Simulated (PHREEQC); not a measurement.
Dissolve 19 mmol/kgw Na2HAsO4, 0.059 mmol/kgw NaOH and 150 mmol/kgw CaCl2 at 25 °C. Closed to the air; pH follows from the charge balance.

All values are PHREEQC results (ion-association model, wateq4f.dat), not measurements.

```tsv
quantity	before	after
pH	8.92	8.54
ionic strength (mol/kgw)	0.507	0.507
AsO4-3 (mol/kgw)	0.000165	0.000205
H2AsO4- (mol/kgw)	0.000127	0.000236
CaOH+ (mol/kgw)	7.61e-6	2.85e-6
SI of Halite (NaCl)	-3.87	-3.99
SI of Portlandite (Ca(OH)2)	-6.37	-4.21
```

**Question.** Which change was made?
(A) NaOH from 5.9e-05 to 8.85e-05 mol/kgw
(B) temperature from 25 to 35 °C
(C) diluted 2-fold with water
(D) temperature from 25 to 70 °C
(E) NaOH from 5.9e-05 to 1.18e-05 mol/kgw

**Answer.** D, temperature from 25 to 70 °C

This is a speciation only: nothing precipitates in the calculation. Some of these states are supersaturated (in Ca3(AsO4)2:4w, for instance). At this temperature some constants are extrapolated from 25 °C, and those without enthalpy data are left unchanged. The database has no arsenate complexes of Ca.
